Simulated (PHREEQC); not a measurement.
Ca(OH)2 is added in steps, without added water, to 1 kg of water holding 0.0055 mol Al2(SO4)3, 0.015 mol MgSO4, 0.9 mol HCl and 0.00033 mol Na2SO4, at 25 °C. Oxygen alone is held at its pressure in air (log pO2 = -0.68). No CO2 enters from the air. Only these solids could form: Gypsum, Brucite, Portlandite, Boehmite, Basaluminite, Halite, Mirabilite, Epsomite.

Base run: PHREEQC, ion-association model, wateq4f.dat. Each further column changes one thing. The table gives pH.

```csv
Ca(OH)2 added (mol),base,Debye-Hückel limiting law,metal-ligand complexes left out,Davies equation for every ion
0,0.19,0.57,0.19,0.16
0.075,0.27,0.67,0.27,0.24
0.1875,0.44,0.85,0.44,(withheld)
0.2625,0.59,(withheld),0.58,0.54
0.375,0.99,(withheld),0.98,0.92
0.45,3.80,5.34,3.78,(withheld)
0.525,11.88,12.23,11.88,11.73
0.6375,11.88,12.77,11.88,11.73
0.7125,11.88,12.91,11.88,11.73
0.825,11.88,13.04,11.88,11.73
0.9,11.88,13.09,11.88,11.73
```

Task: Fill in the missing entries.

Result: 
- 0.1875, Davies equation for every ion: 0.40
- 0.2625, Debye-Hückel limiting law: 1.01
- 0.375, Debye-Hückel limiting law: 1.44
- 0.45, Davies equation for every ion: 3.72

The ionic strength passes 0.7 mol/kgw, the rough limit of the ion-association models, in part of: base; Debye-Hückel limiting law; metal-ligand complexes left out; Davies equation for every ion.
